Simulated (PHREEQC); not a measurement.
PHREEQC input (ion-association model, wateq4f.dat):

```
SOLUTION_SPECIES
  PO4-3 + 3H+ = H3PO4  # constants of phreeqc.dat
    -log_k 21.721
    -delta_h -10.1 kJ
SOLUTION 1
  temp 5.6
  units mmol/kgw
  pH 7 charge
  P 29
  N(5) 0.38
END
```

Output (species under 1e-08 mol/kgw left out):

```
Initial solution 1.

-----------------------------Solution composition------------------------------

	Elements           Molality       Moles

	N(5)              3.800e-04   3.800e-04
	P                 2.900e-02   2.900e-02

----------------------------Description of solution----------------------------

                                       pH  =   1.918      Charge balance
                                       pe  =   4.000
                        Activity of water  =   0.999
                 Ionic strength (mol/kgw)  =   1.332e-02
                       Mass of water (kg)  =   1.000e+00
                 Total alkalinity (eq/kg)  =  -2.938e-02
                       Temperature (°C)  =   5.60
                  Electrical balance (eq)  =   3.139e-16
 Percent error, 100*(Cat-|An|)/(Cat+|An|)  =   0.00
                               Iterations  =   9
                                  Total H  = 1.110998e+02
                                  Total O  = 5.562336e+01

----------------------------Distribution of species----------------------------

                                               Log       Log       Log    mole V
   Species          Molality    Activity  Molality  Activity     Gamma  cm³/mol

   H+              1.332e-02   1.208e-02    -1.875    -1.918    -0.043      0.00
   H2O             5.551e+01   9.993e-01     1.744    -0.000     0.000     18.02
N(5)          3.800e-04
   NO3-            3.800e-04   3.377e-04    -3.420    -3.472    -0.051     (0)
P             2.900e-02
   H3PO4           1.606e-02   1.611e-02    -1.794    -1.793     0.001     (0)
   H2PO4-          1.294e-02   1.160e-02    -1.888    -1.935    -0.047     (0)
   HPO4-2          8.268e-08   5.310e-08    -7.083    -7.275    -0.192     (0)

------------------------------Saturation indices-------------------------------

  Phase               SI** log IAP   log K(278 K,   1 atm)

  H2(g)           -11.84    -14.90   -3.06  H2
  H2O(g)           -2.05     -0.00    2.05  H2O
  O2(g)           -66.56    -69.28   -2.72  O2

**For a gas, SI = log10(fugacity). Fugacity = pressure * phi / 1 atm.
  For ideal gases, phi = 1.
```

No solid was allowed to form. Species that the database lacks are ignored. H3PO4, which wateq4f.dat lacks, is added to it with the constant of phreeqc.dat. Constants without temperature data keep their 25 °C values here. Rows of some solids may be left out of the saturation table. The pe isn't typed and stays at its default of 4, so the indices of metals, sulfur and redox gases mean little. Solids whose constants lack an enthalpy keep their 25 °C log K in the table.
